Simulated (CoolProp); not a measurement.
A simple Rankine cycle with CF3OCH3 (HFE-143m): condensing at 294.15 K, boiler at 1.75 MPa, turbine inlet 347.2 K, turbine efficiency 0.65, pump efficiency 0.8, no recuperator. Each further row changes one setting.

Values from CoolProp's reference Helmholtz-energy equation of state, Akasaka 2012.

```csv
case,thermal efficiency (%),net work (kJ/kg),heat in (kJ/kg),turbine exit temperature (K),volume ratio over the turbine
as stated,?,?,211,307.6,?
turbine inlet 367.2 K,7.5,17.9,238,331.1,?
condensing temperature 286.15 K,8.5,18.9,223,301.6,4.95
boiler pressure 1.22 MPa,5.6,?,224,322.7,?
turbine efficiency 0.55,6.1,12.9,211,310.1,3.90
```

Question: Some entries are withheld; supply them.

Answer: 
- as stated, thermal efficiency (%): 7.4
- as stated, net work (kJ/kg): 15.6
- as stated, volume ratio over the turbine: 3.85
- turbine inlet 367.2 K, volume ratio over the turbine: 3.66
- boiler pressure 1.22 MPa, net work (kJ/kg): 12.5
- boiler pressure 1.22 MPa, volume ratio over the turbine: 2.48
